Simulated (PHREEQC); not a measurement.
PHREEQC input (ion-association model, phreeqc.dat):

```
SOLUTION 1
  temp 53
  units mol/kgw
  pH 7 charge
  S(6) 0.24
  Cu(2) 0.24
  N(5) 0.13
  Cl 0.044
  K 0.044
END
```

Output (species under 1e-10 mol/kgw left out):

```
Initial solution 1.

-----------------------------Solution composition------------------------------

	Elements           Molality       Moles

	Cl                4.400e-02   4.400e-02
	Cu(2)             2.400e-01   2.400e-01
	K                 4.400e-02   4.400e-02
	N(5)              1.300e-01   1.300e-01
	S(6)              2.400e-01   2.400e-01

----------------------------Description of solution----------------------------

                                       pH  =   1.523      Charge balance
                                       pe  =   4.000
    Specific Conductance (µS/cm,  53°C)  = 59949
                        Density (g/cm³)  =   1.02779
                               Volume (L)  =   1.02139
                        Activity of water  =   0.989
                 Ionic strength (mol/kgw)  =   6.018e-01
                       Mass of water (kg)  =   1.000e+00
                 Total alkalinity (eq/kg)  =  -1.300e-01
                       Temperature (°C)  =  53.00
                  Electrical balance (eq)  =   2.525e-10
 Percent error, 100*(Cat-|An|)/(Cat+|An|)  =   0.00
                               Iterations  =  10
                                  Total H  = 1.111424e+02
                                  Total O  = 5.685622e+01

----------------------------Distribution of species----------------------------

                                               Log       Log       Log    mole V
   Species          Molality    Activity  Molality  Activity     Gamma  cm³/mol

   H+              3.999e-02   2.996e-02    -1.398    -1.523    -0.125      0.00
   H2O             5.551e+01   9.891e-01     1.744    -0.005     0.000     18.26
Cl            4.400e-02
   Cl-             3.342e-02   2.085e-02    -1.476    -1.681    -0.205     19.03
   CuCl+           1.041e-02   6.490e-03    -1.983    -2.188    -0.205     -2.96
   CuCl2           8.342e-05   9.582e-05    -4.079    -4.019     0.060     54.16
   CuCl3-          1.789e-08   1.115e-08    -7.747    -7.953    -0.205     (0)
Cu(2)         2.400e-01
   Cu+2            1.490e-01   3.303e-02    -0.827    -1.481    -0.654    -25.61
   CuSO4           8.049e-02   9.245e-02    -1.094    -1.034     0.060     15.57
   CuCl+           1.041e-02   6.490e-03    -1.983    -2.188    -0.205     -2.96
   CuCl2           8.342e-05   9.582e-05    -4.079    -4.019     0.060     54.16
   CuCl3-          1.789e-08   1.115e-08    -7.747    -7.953    -0.205     (0)
   CuOH+           1.749e-08   1.091e-08    -7.757    -7.962    -0.205     (0)
   Cu2(OH)2+2      2.352e-09   6.607e-10    -8.628    -9.180    -0.551     (0)
K             4.400e-02
   K+              3.942e-02   2.430e-02    -1.404    -1.614    -0.210     10.27
   KSO4-           4.579e-03   3.066e-03    -2.339    -2.513    -0.174     35.23
N(5)          1.300e-01
   NO3-            1.300e-01   7.567e-02    -0.886    -1.121    -0.235     32.06
S(6)          2.400e-01
   HSO4-           9.001e-02   6.553e-02    -1.046    -1.184    -0.138     42.14
   CuSO4           8.049e-02   9.245e-02    -1.094    -1.034     0.060     15.57
   SO4-2           6.492e-02   1.149e-02    -1.188    -1.940    -0.752     19.73
   KSO4-           4.579e-03   3.066e-03    -2.339    -2.513    -0.174     35.23

------------------------------Saturation indices-------------------------------

  Phase               SI** log IAP   log K(326 K,   1 atm)

  H2(g)           -11.17    -14.31   -3.14  H2
  H2O(g)           -0.86     -0.00    0.85  H2O
  O2(g)           -52.47    -55.51   -3.04  O2
  Sylvite          -4.32     -3.30    1.03  KCl

**For a gas, SI = log10(fugacity). Fugacity = pressure * phi / 1 atm.
  For ideal gases, phi = 1.
```

This is a speciation only: nothing precipitates in the calculation. At this temperature some constants are extrapolated from 25 °C, and those without enthalpy data are left unchanged. Rows of some solids may be left out of the saturation table. The pe isn't typed and stays at its default of 4, so the indices of metals, sulfur and redox gases mean little. Solids whose constants lack an enthalpy keep their 25 °C log K in the table.
